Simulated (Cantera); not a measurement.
Input: 1 mol CH3F, a varied amount of Si, 2 mol H2, held at 2.18 Torr.

These are equilibrium values from Cantera (NASA tables, ideal gas, pure condensed phases), not measurements of a reactor. Candidate condensed phases: C, C6H6, C7H8, C8H18, Si, SiC; 113 gas species. Mutual solubility and eutectic melting of coexisting phases are not modelled. The tables' values for SiF2, SiF3 are old estimates. Kinetics and transport are ignored.

**Question.** What condenses at these points (T in K, n(Si) in mol): (3475, 0.16); (2075, 0.16); (1275, 1.4); (1675, 0.67); (2275, 0.32); (1875, 1.4); (3075, 0.41)?

**Answer.** 
```
T (K)  n(Si) in mol  condensed phases  Si condensed (%)
-----  ------------  ----------------  ----------------
3475           0.16          gas only               0.0
2075           0.16                 C               0.0
1275            1.4          Si + SiC              81.3
1675           0.67           C + SiC              64.0
2275           0.32                 C               0.0
1875            1.4               SiC              71.4
3075           0.41          gas only               0.0
```
